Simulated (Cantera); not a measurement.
Feed: 1 mol CHF3, 2 mol H2, equilibrated at 925 K and 1.35 Torr.

Cantera equilibrium calculation (NASA polynomials, part measured and part estimated; ideal gas, pure solids and liquids). Candidate condensed phases: C, C6H6, C7H8, C8H18; 95 gas species. Kinetics and transport are ignored.

Base state: HF 0.750, H2 0.250, CH4 2.55e-5 (mole fractions); condensed: C(graphite).

Problem. What changes in the equilibrium state with this change: CHF3 replaced by CCl4?

Solution. 
```
species            before    after
----------------  -------  -------
HCl                     0    1.000
H2                  0.250  3.15e-6
HF                  0.750        0
CH4               2.55e-5    <1e-9
C(graphite), mol    1.000     1.00
```
